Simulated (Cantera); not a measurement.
Input (Python, Cantera):

```python
import numpy as np
import cantera as ct

gas = ct.Solution("gri30.yaml")
gas.TPX = 625, 500000, {'C2H6': 1, 'O2': 2.5, 'N2': 12.2}
inlet = ct.Reservoir(gas, clone=True)
gas.equilibrate("HP")  # start burning
reactor = ct.IdealGasConstPressureReactor(gas, energy="on", clone=False)
exhaust = ct.Reservoir(gas, clone=True)
tau = [0.37, 0.14, 0.052, 0.02, 0.0074, 0.0028, 0.0011, 0.0004, 0.00015, 5.7e-05, 2.1e-05, 8.1e-06][0]
for a, b in ((inlet, reactor), (reactor, exhaust)):
    ct.MassFlowController(a, b, mdot=lambda t: reactor.mass / tau)
net = ct.ReactorNet([reactor])
show = ['C2H6', 'O2', 'C2H2', 'H', 'H2O', 'HO2', 'C2H']

rows = []
print(f"{'tau/s':>10s}{'T/K':>9s}" + "".join(f"{s:>11s}" for s in show))
for tau in [0.37, 0.14, 0.052, 0.02, 0.0074, 0.0028, 0.0011, 0.0004, 0.00015, 5.7e-05, 2.1e-05, 8.1e-06]:
    net.initial_time = 0.0
    net.advance(30 * tau)
    before = gas.X
    net.advance(40 * tau)
    drift = np.max(np.abs(gas.X - before) / (gas.X + 1e-9))
    rows.append([gas.T, *gas[show].X, drift])
    print(f"{tau:10.3e}{gas.T:9.1f}" + "".join(f"{x:11.3e}" for x in gas[show].X))
```

Result:

```
     tau/s      T/K       C2H6         O2       C2H2          H        H2O        HO2        C2H
 3.700e-01   2045.8  1.311e-07  1.987e-05  3.317e-05  2.666e-04  1.300e-01  5.618e-09  4.365e-09
 1.400e-01   2045.8  3.474e-07  4.795e-05  8.615e-05  2.880e-04  1.301e-01  1.393e-08  1.235e-08
 5.200e-02   2045.9  9.426e-07  1.163e-04  2.189e-04  3.165e-04  1.303e-01  3.566e-08  3.510e-08
 2.000e-02   2045.5  2.431e-06  2.619e-04  4.715e-04  3.615e-04  1.307e-01  8.820e-08  8.875e-08
 7.400e-03   2042.8  6.228e-06  5.653e-04  8.487e-04  4.465e-04  1.313e-01  2.248e-07  2.033e-07
 2.800e-03   2035.9  1.476e-05  1.106e-03  1.242e-03  5.940e-04  1.316e-01  5.590e-07  4.019e-07
 1.100e-03   2023.0  3.272e-05  2.024e-03  1.595e-03  8.113e-04  1.317e-01  1.346e-06  7.007e-07
 4.000e-04   1995.9  8.060e-05  4.058e-03  2.016e-03  1.081e-03  1.312e-01  3.644e-06  1.138e-06
 1.500e-04   1927.9  2.509e-04  9.690e-03  2.680e-03  1.144e-03  1.289e-01  1.203e-05  1.411e-06
 5.700e-05    625.0  6.369e-02  1.592e-01  2.836e-17  1.311e-27  1.152e-15  1.877e-18  1.060e-42
 2.100e-05    625.0  6.369e-02  1.592e-01  2.243e-20  1.306e-27  9.109e-19  1.589e-21  2.069e-48
 8.100e-06    625.0  6.369e-02  1.592e-01  1.417e-21  1.299e-27  5.754e-20  1.150e-22  5.104e-50
```

Cantera simulation using GRI-Mech 3.0 (53 species, 325 reactions); the numbers are that mechanism's predictions, not measurements.
